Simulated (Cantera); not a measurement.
Cantera with NASA thermochemical tables; ideal gases at 1 bar, condensed phases pure. Values are per mole of reaction as written; species without (g) are pure solids or liquids, kept so even where they would boil at 1 bar.

N2O(g) + Sr → SrO + N2(g)

| T (K) | ΔH° (kJ) | ΔS° (J/K) | ΔG° (kJ) | log10 K | condensed phases |
|---|---|---|---|---|---|
| 300 | -673.6 | -27.8 | -665.3 | 115.83 | Sr(s), SrO(s) |
| 1323 | … | … | … | … | Sr(l), SrO(s) |
| 1423 | -680.1 | -30.9 | -636.2 | 23.35 | Sr(l), SrO(s) |
| 1523 | -680.3 | -31.0 | -633.1 | 21.71 | Sr(l), SrO(s) |
| 1623 | … | … | … | … | Sr(l), SrO(s) |
| 1723 | -680.4 | -31.1 | -626.8 | 19.00 | Sr(l), SrO(s) |
| 1823 | -680.4 | -31.1 | -623.7 | 17.87 | Sr(l), SrO(s) |

Question: What belongs in the gaps?

Answer: 
- 1323, ΔH° (kJ): -679.9
- 1323, ΔS° (J/K): -30.7
- 1323, ΔG° (kJ): -639.2
- 1323, log10 K: 25.24
- 1623, ΔH° (kJ): -680.4
- 1623, ΔS° (J/K): -31.1
- 1623, ΔG° (kJ): -630.0
- 1623, log10 K: 20.27
